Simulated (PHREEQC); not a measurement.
Part of a PHREEQC output (ion-association model, wateq4f.dat) (species under 1e-09 mol/kgw left out):

```
Initial solution 1.

-----------------------------Solution composition------------------------------

	Elements           Molality       Moles

	Cu(2)             1.000e-04   1.000e-04
	Ni                2.500e-04   2.500e-04
	S(6)              3.250e-03   3.250e-03

----------------------------Description of solution----------------------------

                                       pH  =   2.338      Charge balance
                                       pe  =   4.000
                        Activity of water  =   1.000
                 Ionic strength (mol/kgw)  =   8.234e-03
                       Mass of water (kg)  =   1.000e+00
                 Total alkalinity (eq/kg)  =  -5.800e-03
                       Temperature (°C)  =  25.00
                  Electrical balance (eq)  =   4.337e-17
 Percent error, 100*(Cat-|An|)/(Cat+|An|)  =   0.00
                               Iterations  =  10
                                  Total H  = 1.110182e+02
                                  Total O  = 5.551922e+01

----------------------------Distribution of species----------------------------

                                               Log       Log       Log    mole V
   Species          Molality    Activity  Molality  Activity     Gamma  cm³/mol

   H+              4.995e-03   4.592e-03    -2.301    -2.338    -0.036      0.00
   H2O             5.551e+01   9.999e-01     1.744    -0.000     0.000     18.07
Cu(2)         1.000e-04
   Cu+2            8.110e-05   5.649e-05    -4.091    -4.248    -0.157     (0)
   CuSO4           1.890e-05   1.894e-05    -4.724    -4.723     0.001     (0)
Ni            2.500e-04
   Ni+2            2.051e-04   1.404e-04    -3.688    -3.853    -0.165     (0)
   NiSO4           4.486e-05   4.494e-05    -4.348    -4.347     0.001     (0)
   Ni(SO4)2-2      5.790e-09   3.963e-09    -8.237    -8.402    -0.165     (0)
S(6)          3.250e-03
   SO4-2           2.381e-03   1.642e-03    -2.623    -2.785    -0.161     (0)
   HSO4-           8.052e-04   7.330e-04    -3.094    -3.135    -0.041     (0)
   NiSO4           4.486e-05   4.494e-05    -4.348    -4.347     0.001     (0)
   CuSO4           1.890e-05   1.894e-05    -4.724    -4.723     0.001     (0)
   Ni(SO4)2-2      5.790e-09   3.963e-09    -8.237    -8.402    -0.165     (0)

------------------------------Saturation indices-------------------------------

  Phase               SI** log IAP   log K(298 K,   1 atm)

  Antlerite       -14.47     -6.18    8.29  Cu3(OH)4SO4
  Brochantite     -21.09     -5.75   15.34  Cu4(OH)6SO4
  Bunsenite       -11.63      0.82   12.45  NiO
  Chalcanthite     -4.39     -7.03   -2.64  CuSO4:5H2O
  Cu(OH)2          -8.21      0.43    8.64  Cu(OH)2
  CuOCuSO4        -18.13     -6.60   11.53  CuO:CuSO4
  CuSO4           -10.04     -7.03    3.01  CuSO4
  H2(g)           -12.68    -15.83   -3.15  H2
  H2O(g)           -1.51     -0.00    1.51  H2O
  Langite         -22.54     -5.75   16.79  Cu4(OH)6SO4:H2O
  Morenosite       -4.28     -6.64   -2.36  NiSO4:7H2O
  Ni(OH)2          -9.98      0.82   10.80  Ni(OH)2
  Ni4(OH)6SO4     -36.17     -4.17   32.00  Ni4(OH)6SO4
  O2(g)           -57.84    -60.73   -2.89  O2
  Retgersite       -4.60     -6.64   -2.04  NiSO4:6H2O
  Tenorite         -7.19      0.43    7.62  CuO

**For a gas, SI = log10(fugacity). Fugacity = pressure * phi / 1 atm.
  For ideal gases, phi = 1.
```

Task: What share of the Cu does its main species hold, and what mean charge does dissolved Cu carry?

Result: Cu+2 holds 81 % of the Cu; over all its species the charge per Cu is 1.62.

Precipitation was switched off in this run. Species that the database lacks are ignored. Rows of some solids may be left out of the saturation table. The pe isn't typed and stays at its default of 4, so the indices of metals, sulfur and redox gases mean little.
